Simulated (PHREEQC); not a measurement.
Model water analysis in mg/kgw, 25 °C, pH 5.81, pe 10.2:

| constituent | mg/kgw |
|---|---|
| Na | 6.09 |
| K | 1.23 |
| Ca | 3.95 |
| Mg | 0.15 |
| Cl | 3.04 |
| S(6) as SO4 | 13.6 |
| Alkalinity as HCO3 | 8.18 |
| Ba | 1.44 |
| Ni | 0.0148 |
| Pb | 0.0252 |

Valence states are taken as typed.

Computed with PHREEQC (ion-association model, wateq4f.dat).

```
quantity                   before     after
-----------------------  --------  --------
CO2 (mol/kgw)            0.000457  0.000945
HCO3- (mol/kgw)          0.000135  0.000137
Ba+2 (mol/kgw)            9.94e-6   9.94e-6
CaSO4 (mol/kgw)           2.08e-6   2.08e-6
BaSO4 (mol/kgw)           5.38e-7   5.38e-7
Ni+2 (mol/kgw)            2.37e-7   2.40e-7
SI of Barite (BaSO4)        +1.00     +1.00
SI of Cerrusite (PbCO3)     -2.33     -2.62
```

Q: What was changed between the two runs?
A. pH from 5.81 to 5.5 at the same alkalinity
B. Alkalinity from 8.18 to 16.4 mg/kgw
C. all concentrations times 2 at the same typed pH
D. pH from 5.81 to 6.11 at the same alkalinity

A: A, pH from 5.81 to 5.5 at the same alkalinity

No solid was allowed to form. Some of these states are supersaturated (in Barite, for instance).
